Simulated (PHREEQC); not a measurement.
0.081 mol of Quartz (SiO2) reacts with 1 kg of water at 80 °C by the database's rate law, with 9.7 m² per mol, salt factor 1. Oxygen is held at 0.21 atm. The system is closed to CO2. Nothing may precipitate in this run.

Base run: PHREEQC, ion-association model, phreeqc.dat. Each further column changes one thing. The table gives dissolved Si (mol/kgw).

```json
[
 {"time (s)": "2000", "base": "9.11e-9", "surface area ten times larger": "9.11e-8", "temperature from 80 to 95 °C": "3.18e-8"},
 {"time (s)": "3170", "base": "1.44e-8", "surface area ten times larger": "1.44e-7", "temperature from 80 to 95 °C": "5.03e-8"},
 {"time (s)": "5020", "base": "2.29e-8", "surface area ten times larger": "2.29e-7", "temperature from 80 to 95 °C": "7.97e-8"},
 {"time (s)": "12600", "base": "5.74e-8", "surface area ten times larger": "5.74e-7", "temperature from 80 to 95 °C": "2.00e-7"},
 {"time (s)": "20000", "base": "9.11e-8", "surface area ten times larger": "9.10e-7", "temperature from 80 to 95 °C": "3.17e-7"},
 {"time (s)": "31700", "base": "1.44e-7", "surface area ten times larger": "1.44e-6", "temperature from 80 to 95 °C": "5.03e-7"},
 {"time (s)": "79600", "base": "3.62e-7", "surface area ten times larger": "3.61e-6", "temperature from 80 to 95 °C": "1.26e-6"},
 {"time (s)": "126000", "base": "5.74e-7", "surface area ten times larger": "5.71e-6", "temperature from 80 to 95 °C": "2.00e-6"},
 {"time (s)": "200000", "base": "9.10e-7", "surface area ten times larger": "9.03e-6", "temperature from 80 to 95 °C": "3.17e-6"},
 {"time (s)": "317000", "base": "1.44e-6", "surface area ten times larger": "1.42e-5", "temperature from 80 to 95 °C": "5.01e-6"},
 {"time (s)": "502000", "base": "2.28e-6", "surface area ten times larger": "2.24e-5", "temperature from 80 to 95 °C": "7.92e-6"},
 {"time (s)": "1260000", "base": "5.71e-6", "surface area ten times larger": "5.42e-5", "temperature from 80 to 95 °C": "1.97e-5"},
 {"time (s)": "2000000", "base": "9.03e-6", "surface area ten times larger": "8.33e-5", "temperature from 80 to 95 °C": "3.11e-5"}
]
```

Away from 25 °C the constants follow the database's enthalpies or fits; those with neither stay at their 25 °C values.
